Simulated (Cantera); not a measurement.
**Dilute partial oxidation**

A perfectly stirred reactor is fed with C2H6 : O2 : N2 = 0.0097 : 0.0028 : 1 (molar parts), at 2.57 atm; it is held at 1573 K, and followed from long to short residence time.

Cantera simulation using GRI-Mech 3.0 (53 species, 325 reactions); the numbers are that mechanism's predictions, not measurements. GRI-Mech 3.0 stops at C3 and has no aromatics, soot or wall deposition, so with more carbon than oxygen in the feed, carbon stays in small species such as C2H2 where larger ones or solid carbon would form.

```tsv
τ (s)	x C2H6	x O2	x OH	x HCO	x C2H	x CH4	x C2H4
1.2	5.13e-6	2.90e-5	2.56e-8	6.23e-11	5.52e-9	0.00271	5.88e-5
0.75	7.65e-6	4.25e-5	3.04e-8	8.08e-11	6.08e-9	0.00296	6.91e-5
0.46	1.14e-5	6.17e-5	3.64e-8	1.13e-10	6.85e-9	0.00316	8.52e-5
0.28	1.69e-5	8.71e-5	4.43e-8	1.69e-10	7.89e-9	0.00330	0.000109
0.17	2.47e-5	0.000120	5.47e-8	2.61e-10	9.26e-9	0.00336	0.000141
0.11	3.39e-5	0.000154	6.65e-8	3.89e-10	1.08e-8	0.00336	0.000179
0.065	4.89e-5	0.000205	8.54e-8	6.40e-10	1.31e-8	0.00330	0.000239
0.040	6.79e-5	0.000262	1.09e-7	1.03e-9	1.58e-8	0.00321	0.000313
0.024	9.52e-5	0.000334	1.42e-7	1.71e-9	1.94e-8	0.00309	0.000414
0.015	0.000129	0.000413	1.84e-7	2.75e-9	2.33e-8	0.00296	0.000534
0.0091	0.000179	0.000513	2.42e-7	4.60e-9	2.81e-8	0.00284	0.000700
```
x: mole fraction; the columns are a selection and need not sum to one.
